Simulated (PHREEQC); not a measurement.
Dissolve 0.097 mol/kgw H3PO4, 0.00043 mol/kgw HF, 0.083 mol/kgw K2CO3 and 0.00016 mol/kgw NH4F at 20 °C. Closed to the air; pH follows from the charge balance.

All values are PHREEQC results (ion-association model, phreeqc.dat), not measurements.

Precipitation was switched off in this run.

**Question.** Predict the pH.

**Answer.** pH 6.31.

**Question.** In which forms is C present?

**Answer.** HCO3- 54 %, CO2 46 % of the C.
